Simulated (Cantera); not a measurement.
What does this Cantera script print?

```python
import numpy as np
import cantera as ct

gas = ct.Solution("gri30.yaml")
gas.TPX = 450, 101325, {'CH4': 1, 'O2': 3.7, 'N2': 13.9}
inlet = ct.Reservoir(gas, clone=True)
gas.equilibrate("HP")  # start burning
reactor = ct.IdealGasConstPressureReactor(gas, energy="on", clone=False)
exhaust = ct.Reservoir(gas, clone=True)
tau = [0.11, 0.049, 0.022, 0.01, 0.0047, 0.0022, 0.00099, 0.00046, 0.00021, 9.6e-05, 4.4e-05][0]
for a, b in ((inlet, reactor), (reactor, exhaust)):
    ct.MassFlowController(a, b, mdot=lambda t: reactor.mass / tau)
net = ct.ReactorNet([reactor])
show = ['CH4', 'O2', 'O', 'H2O2', 'CH2O']

rows = []
print(f"{'tau/s':>10s}{'T/K':>9s}" + "".join(f"{s:>11s}" for s in show))
for tau in [0.11, 0.049, 0.022, 0.01, 0.0047, 0.0022, 0.00099, 0.00046, 0.00021, 9.6e-05, 4.4e-05]:
    net.initial_time = 0.0
    net.advance(30 * tau)
    before = gas.X
    net.advance(40 * tau)
    drift = np.max(np.abs(gas.X - before) / (gas.X + 1e-9))
    rows.append([gas.T, *gas[show].X, drift])
    print(f"{tau:10.3e}{gas.T:9.1f}" + "".join(f"{x:11.3e}" for x in gas[show].X))
```

Result:

```
     tau/s      T/K        CH4         O2          O       H2O2       CH2O
 1.100e-01   1671.8  1.395e-05  9.131e-02  1.052e-04  8.594e-08  1.321e-06
 4.900e-02   1668.2  2.336e-05  9.134e-02  1.750e-04  1.223e-07  2.324e-06
 2.200e-02   1662.7  3.890e-05  9.144e-02  2.890e-04  1.722e-07  4.055e-06
 1.000e-02   1653.9  6.464e-05  9.164e-02  4.675e-04  2.393e-07  6.992e-06
 4.700e-03   1640.6  1.066e-04  9.202e-02  7.239e-04  3.269e-07  1.177e-05
 2.200e-03   1619.7  1.819e-04  9.278e-02  1.077e-03  4.496e-07  2.003e-05
 9.900e-04   1584.4  3.437e-04  9.441e-02  1.503e-03  6.435e-07  3.636e-05
 4.600e-04   1525.4  7.651e-04  9.805e-02  1.694e-03  9.685e-07  7.302e-05
 2.100e-04    450.0  5.376e-02  1.989e-01 -1.469e-25 -1.914e-19 -7.191e-18
 9.600e-05    450.0  5.376e-02  1.989e-01 -3.173e-29 -5.524e-23 -2.076e-21
 4.400e-05    450.0  5.376e-02  1.989e-01 -1.931e-30 -3.489e-24 -1.311e-22
```

Computed with Cantera and GRI-Mech 3.0 (53 species, 325 reactions).
